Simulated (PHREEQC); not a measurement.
## Spent oxide etchant: an equilibrium model

Make-up at 10 °C: 0.0067 mol/kgw NH4HF2, 0.093 mol/kgw H2SiF6, 0.00015 mol/kgw H3PO4 and 0.0013 mol/kgw HCl. Closed to the air; pH follows from the charge balance.

Model: ion-association model, phreeqc.dat, run in PHREEQC.

Problem. Give the saturation index SI = log(IAP/K) of Chalcedony (SiO2), SiO2(a) (SiO2), before anything precipitates. Which could form?

Solution. Chalcedony -0.92; SiO2(a) -1.82. All of them are undersaturated. (pH 0.85.)

Away from 25 °C the constants follow the database's enthalpies or fits; those with neither stay at their 25 °C values. SiF6-2 is the database's only silicon fluoride.

A positive SI says that a solid can form, not how fast.
